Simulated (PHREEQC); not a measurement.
0.022 g of hydrous ferric oxide (600 m²/g; 0.2 weak and 0.005 strong sites per Fe, Dzombak-Morel constants, diffuse double layer) in 1 kg of water with 0.01 mol/kgw of an inert sodium salt and 5.8e-07 mol/kgw NaF and 1.6e-05 mol/kgw PbCl2, at 25 °C; the pH is set by adding NaOH or the inert anion's acid. Oxygen alone is held at its pressure in air (log pO2 = -0.68). The system is closed to CO2. Nothing may precipitate in this run.

The series has 13 steps of pH, from 4 to 12.

The numbers come from PHREEQC with the ion-association model, wateq4f.dat.

**Question.** Near which pH is half of the F sorbed, and on which side is more sorbed?

**Answer.** Near pH 4.5, with more sorbed at lower pH.

**Question.** Near which pH is half of the Pb sorbed, and on which side is more sorbed?

**Answer.** Near pH 6.2, with more sorbed at higher pH.

**Question.** At which pH does the surface charge pass through zero?

**Answer.** Near pH 8.9.
